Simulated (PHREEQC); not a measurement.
PHREEQC input (ion-association model, wateq4f.dat):

```
SOLUTION 1
  temp 86
  units mol/kgw
  pH 7 charge
  Cl 0.09431
  N(-3) 0.0957
  Li 0.00031
END
```

Output (species under 1e-10 mol/kgw left out):

```
Initial solution 1.

-----------------------------Solution composition------------------------------

	Elements           Molality       Moles

	Cl                9.431e-02   9.431e-02
	Li                3.100e-04   3.100e-04
	N(-3)             9.570e-02   9.570e-02

----------------------------Description of solution----------------------------

                                       pH  =   6.081      Charge balance
                                       pe  =   4.000
                        Activity of water  =   0.997
                 Ionic strength (mol/kgw)  =   9.431e-02
                       Mass of water (kg)  =   1.000e+00
                 Total alkalinity (eq/kg)  =   1.700e-03
                       Temperature (°C)  =  86.00
                  Electrical balance (eq)  =   2.435e-17
 Percent error, 100*(Cat-|An|)/(Cat+|An|)  =   0.00
                               Iterations  =   6
                                  Total H  = 1.113935e+02
                                  Total O  = 5.550622e+01

----------------------------Distribution of species----------------------------

                                               Log       Log       Log    mole V
   Species          Molality    Activity  Molality  Activity     Gamma  cm³/mol

   H+              1.026e-06   8.304e-07    -5.989    -6.081    -0.092      0.00
   OH-             5.114e-07   3.788e-07    -6.291    -6.422    -0.130     (0)
   H2O             5.551e+01   9.968e-01     1.744    -0.001     0.000     18.61
Cl            9.431e-02
   Cl-             9.431e-02   7.008e-02    -1.025    -1.154    -0.129     (0)
Li            3.100e-04
   Li+             3.100e-04   2.409e-04    -3.509    -3.618    -0.109     (0)
N(-3)         9.570e-02
   NH4+            9.400e-02   7.135e-02    -1.027    -1.147    -0.120     (0)
   NH3             1.701e-03   1.701e-03    -2.769    -2.769     0.000     (0)

------------------------------Saturation indices-------------------------------

  Phase               SI** log IAP   log K(359 K,   1 atm)

  H2(g)           -20.16    -23.53   -3.37  H2
  H2O(g)           -0.20     -0.00    0.20  H2O
  NH3(g)           -3.52     -2.77    0.75  NH3
  O2(g)           -25.87    -28.98   -3.11  O2

**For a gas, SI = log10(fugacity). Fugacity = pressure * phi / 1 atm.
  For ideal gases, phi = 1.
```

This is a speciation only: nothing precipitates in the calculation. Away from 25 °C the constants follow the database's enthalpies or fits; those with neither stay at their 25 °C values. Rows of some solids may be left out of the saturation table. The pe isn't typed and stays at its default of 4, so the indices of metals, sulfur and redox gases mean little. Solids whose constants lack an enthalpy keep their 25 °C log K in the table.
